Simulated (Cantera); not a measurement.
**Dilute partial oxidation**

An isothermal, constant-pressure homogeneous reactor starts with C₂H₄ : O₂ : N₂ = 0.0038 : 0.0079 : 1 (molar parts), equivalence ratio 1.4, at 1225 K and 4.44 atm.

Model: GRI-Mech 3.0 (53 species, 325 reactions), integrated in Cantera. GRI-Mech 3.0 was tuned for natural gas; its chemistry of ethylene as a main component is partial and can be far from experiment.

```csv
t (s),x C₂H₄,x O₂,x CH₄,x CH₂O,x CO,x NO
0.000500,0.00290,0.00695,9.91e-5,0.000126,0.000685,1.73e-9
0.00119,0.00121,0.00445,0.000324,7.50e-5,0.00345,6.23e-9
0.00284,0.000542,0.00301,0.000380,3.42e-5,0.00493,7.58e-9
0.00677,0.000180,0.00187,0.000342,1.36e-5,0.00575,9.04e-9
0.0161,3.87e-5,0.001000,0.000227,4.67e-6,0.00598,1.11e-8
0.0384,8.71e-6,0.000408,0.000119,1.30e-6,0.00581,1.35e-8
0.0916,4.33e-6,0.000146,7.50e-5,3.45e-7,0.00557,1.38e-8
0.218,2.76e-6,5.55e-5,6.23e-5,9.22e-8,0.00541,1.23e-8
0.520,1.68e-6,2.17e-5,5.86e-5,2.37e-8,0.00529,1.04e-8
1.24,1.01e-6,8.46e-6,5.75e-5,6.41e-9,0.00519,8.56e-9
2.96,6.69e-7,3.21e-6,5.72e-5,2.05e-9,0.00510,6.87e-9
7.04,5.38e-7,1.11e-6,5.72e-5,7.75e-10,0.00502,5.37e-9
16.8,5.15e-7,2.76e-7,5.72e-5,3.32e-10,0.00492,3.84e-9
40.0,5.47e-7,2.19e-8,5.72e-5,1.96e-10,0.00476,2.06e-9
```
x: mole fraction; the columns are a selection and need not sum to one.

Equilibrium at this temperature and pressure: C₂H₄ <1e-12, O₂ <1e-12, CH₄ 1.30e-10, CH₂O 2.56e-11, CO 0.00380, NO 8.25e-12 (gas phase only).
